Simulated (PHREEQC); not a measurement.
Synthetic water in mmol/kgw, 45 °C, pH 7.82:

| constituent | mmol/kgw |
|---|---|
| Na | 136 |
| K | 3.32 |
| Ca | 3.06 |
| Mg | 27.9 |
| Cl | 179 |
| S(6) | 8.29 |
| Alkalinity (meq/kgw) | 0.0162 |
| Sr | 0.525 |

Valence states are taken as typed.

The numbers come from PHREEQC with the Pitzer model, pitzer.dat.

Each row changes one thing in this solution. Precipitation was switched off in this run.

```json
[
 {"case": "as made", "CO3-2 (mol/kgw)": "1.16e-7", "HSO4- (mol/kgw)": "4.97e-9", "SI of Celestite (SrSO4)": "+0.06", "SI of Gypsum (CaSO4:2H2O)": "-1.32"},
 {"case": "S(6) from 8.29 to 16.6 mmol/kgw", "CO3-2 (mol/kgw)": "[?]", "HSO4- (mol/kgw)": "[?]", "SI of Celestite (SrSO4)": "+0.32", "SI of Gypsum (CaSO4:2H2O)": "-1.06"},
 {"case": "Cl from 179 to 537 mmol/kgw", "CO3-2 (mol/kgw)": "[?]", "HSO4- (mol/kgw)": "[?]", "SI of Celestite (SrSO4)": "-0.05", "SI of Gypsum (CaSO4:2H2O)": "-1.44"}
]
```

Question: What belongs in the gaps?

Answer: 
- S(6) from 8.29 to 16.6 mmol/kgw, CO3-2 (mol/kgw): 1.19e-7
- S(6) from 8.29 to 16.6 mmol/kgw, HSO4- (mol/kgw): 9.89e-9
- Cl from 179 to 537 mmol/kgw, CO3-2 (mol/kgw): 1.69e-7
- Cl from 179 to 537 mmol/kgw, HSO4- (mol/kgw): 3.54e-9

Some of these states are supersaturated (in Celestite, for instance). Away from 25 °C the constants follow the database's enthalpies or fits; those with neither stay at their 25 °C values.
